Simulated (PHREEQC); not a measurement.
3 mol of Pyrite (FeS2) reacts with 1 kg of water at 25 °C by the database's rate law, with log area 2 (m² per mol), exponents 0.67, 0.5 (O2) and -0.11 (H+). Oxygen is held at 0.21 atm. The system is closed to CO2. Only these solids could form: Hematite.

Model: ion-association model, phreeqc.dat, run in PHREEQC.

| time (s) | pH | dissolved Fe (mol/kgw) | dissolved S (mol/kgw) | Hematite (mol) |
|---|---|---|---|---|
| 1000 | 3.49 | 1.56e-11 | 0.000169 | 4.24e-5 |
| 1580 | 3.31 | 3.21e-11 | 0.000256 | 6.40e-5 |
| 2510 | 3.14 | 7.44e-11 | 0.000389 | 9.72e-5 |
| 3980 | 2.97 | 1.98e-10 | 0.000589 | 0.000147 |
| 6310 | 2.80 | 6.07e-10 | 0.000894 | 0.000223 |
| 10000 | 2.63 | 2.09e-9 | 0.00135 | 0.000339 |
| 15800 | 2.47 | 7.65e-9 | 0.00205 | 0.000512 |
| 39800 | 2.14 | 1.11e-7 | 0.00473 | 0.00118 |
| 63100 | 1.99 | 4.19e-7 | 0.00719 | 0.00180 |
| 100000 | 1.83 | 1.55e-6 | 0.0109 | 0.00273 |
| 158000 | 1.68 | 5.59e-6 | 0.0165 | 0.00413 |
| 251000 | 1.53 | 2.03e-5 | 0.0252 | 0.00628 |
| 398000 | 1.37 | 7.33e-5 | 0.0383 | 0.00953 |
| 631000 | 1.22 | 0.000265 | 0.0581 | 0.0144 |
| 1000000 | 1.07 | 0.000959 | 0.0881 | 0.0215 |

Hematite from the start (pH 3.49).

Complexes and solids missing from the database can't appear.
